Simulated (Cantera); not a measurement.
Input: 1 mol SiCl₄, a varied amount of C₂H₄, 2 mol H₂, 0.031 mol C₂H₂, equilibrated at 0.0980 bar.

Points: T (K) = 1375, 1475, 1575, 1675, 1775, 1875, 1975, 2075, 2175, 2275, 2375, 2475; n(C2H4) (mol) = 0.018, 0.03, 0.048, 0.079, 0.13, 0.21, 0.34, 0.55.

Cantera's Mixture.equilibrate('TP', solver="vcs", rtol=1e-11, max_steps=5000) on the NASA tables stopped like this:

```
ERROR: FAILURE its = 5001!

*******************************************************************************
CanteraError thrown by MultiPhase::equilibrate:
VCS solver failed. Return code: -1
*******************************************************************************
```

Task: What got this run through?

Result: Several could match; the one computed here: The failure is numerical, not chemical. The same input converged with solver="gibbs", rtol=1e-10, max_steps=50000, and the result passed a check of the equilibrium conditions:
```
   1375      0.018  SiC(b)
   1375       0.03  SiC(b)
   1375      0.048  SiC(b)
   1375      0.079  SiC(b)
   1375       0.13  SiC(b)
   1375       0.21  C(gr) + SiC(b)
   1375       0.34  C(gr) + SiC(b)
   1375       0.55  C(gr) + SiC(b)
   1475      0.018  SiC(b)
   1475       0.03  SiC(b)
   1475      0.048  SiC(b)
   1475      0.079  SiC(b)
   1475       0.13  SiC(b)
   1475       0.21  SiC(b)
   1475       0.34  C(gr) + SiC(b)
   1475       0.55  C(gr) + SiC(b)
   1575      0.018  SiC(b)
   1575       0.03  SiC(b)
   1575      0.048  SiC(b)
   1575      0.079  SiC(b)
   1575       0.13  SiC(b)
   1575       0.21  SiC(b)
   1575       0.34  C(gr) + SiC(b)
   1575       0.55  C(gr) + SiC(b)
   1675      0.018  SiC(b)
   1675       0.03  SiC(b)
   1675      0.048  SiC(b)
   1675      0.079  SiC(b)
   1675       0.13  SiC(b)
   1675       0.21  SiC(b)
   1675       0.34  C(gr) + SiC(b)
   1675       0.55  C(gr) + SiC(b)
   1775      0.018  SiC(b)
   1775       0.03  SiC(b)
   1775      0.048  SiC(b)
   1775      0.079  SiC(b)
   1775       0.13  SiC(b)
   1775       0.21  C(gr) + SiC(b)
   1775       0.34  C(gr) + SiC(b)
   1775       0.55  C(gr) + SiC(b)
   1875      0.018  SiC(b)
   1875       0.03  SiC(b)
   1875      0.048  SiC(b)
   1875      0.079  SiC(b)
   1875       0.13  SiC(b)
   1875       0.21  C(gr) + SiC(b)
   1875       0.34  C(gr) + SiC(b)
   1875       0.55  C(gr) + SiC(b)
   1975      0.018  SiC(b)
   1975       0.03  SiC(b)
   1975      0.048  SiC(b)
   1975      0.079  SiC(b)
   1975       0.13  C(gr) + SiC(b)
   1975       0.21  C(gr) + SiC(b)
   1975       0.34  C(gr) + SiC(b)
   1975       0.55  C(gr) + SiC(b)
   2075      0.018  SiC(b)
   2075       0.03  SiC(b)
   2075      0.048  SiC(b)
   2075      0.079  C(gr) + SiC(b)
   2075       0.13  C(gr) + SiC(b)
   2075       0.21  C(gr) + SiC(b)
   2075       0.34  C(gr) + SiC(b)
   2075       0.55  C(gr) + SiC(b)
   2175      0.018  C(gr) + SiC(b)
   2175       0.03  C(gr) + SiC(b)
   2175      0.048  C(gr) + SiC(b)
   2175      0.079  C(gr) + SiC(b)
   2175       0.13  C(gr) + SiC(b)
   2175       0.21  C(gr) + SiC(b)
   2175       0.34  C(gr) + SiC(b)
   2175       0.55  C(gr) + SiC(b)
   2275      0.018  C(gr) + SiC(b)
   2275       0.03  C(gr) + SiC(b)
   2275      0.048  C(gr) + SiC(b)
   2275      0.079  C(gr) + SiC(b)
   2275       0.13  C(gr) + SiC(b)
   2275       0.21  C(gr) + SiC(b)
   2275       0.34  C(gr) + SiC(b)
   2275       0.55  C(gr) + SiC(b)
   2375      0.018  C(gr)
   2375       0.03  C(gr)
   2375      0.048  C(gr)
   2375      0.079  C(gr) + SiC(b)
   2375       0.13  C(gr) + SiC(b)
   2375       0.21  C(gr) + SiC(b)
   2375       0.34  C(gr) + SiC(b)
   2375       0.55  C(gr) + SiC(b)
   2475      0.018  C(gr)
   2475       0.03  C(gr)
   2475      0.048  C(gr)
   2475      0.079  C(gr)
   2475       0.13  C(gr)
   2475       0.21  C(gr)
   2475       0.34  C(gr) + SiC(b)
   2475       0.55  C(gr) + SiC(b)
```

The gas is ideal and each condensed phase is pure. The tables' values for SiCl3 are old estimates.
